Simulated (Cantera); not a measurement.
An isothermal, constant-pressure homogeneous reactor starts with C2H4 : O2 : N2 = 0.005 : 0.0034 : 1 (molar parts), equivalence ratio 4.4, at 1550 K and 140000 Pa. Integrator tolerance rtol = 1e-08.

Computed with Cantera and GRI-Mech 3.0 (53 species, 325 reactions). GRI-Mech 3.0 was tuned for natural gas; its chemistry of ethylene as a main component is partial and can be far from experiment. GRI-Mech 3.0 stops at C3 and has no aromatics, soot or wall deposition, so with more carbon than oxygen in the feed, carbon stays in small species such as C2H2 where larger ones or solid carbon would form.

### Question
What does this change do: O2 0.0034 to 0.026 parts?

### Answer
| quantity | before | after |
|---|---|---|
| x(C2H4) at 3.00 s | 3.51e-6 (gas-phase equilibrium 7.25e-8) | <1e-12 (gas-phase equilibrium <1e-12) |
| x(O2) at 3.00 s | <1e-12 (gas-phase equilibrium <1e-12) | 0.0107 (gas-phase equilibrium 0.0105) |
| x(C2H) at 3.00 s | 2.61e-9 (gas-phase equilibrium 2.70e-11) | <1e-12 (gas-phase equilibrium <1e-12) |
| x(NO) at 3.00 s | 2.78e-7 (gas-phase equilibrium <1e-12) | 8.93e-6 (gas-phase equilibrium 0.000386) |
| x(CH2CO) at 3.00 s | 1.76e-7 (gas-phase equilibrium 7.11e-11) | <1e-12 (gas-phase equilibrium <1e-12) |
| x(H2O2) at 3.00 s | <1e-12 (gas-phase equilibrium <1e-12) | 3.26e-10 (gas-phase equilibrium 3.23e-10) |
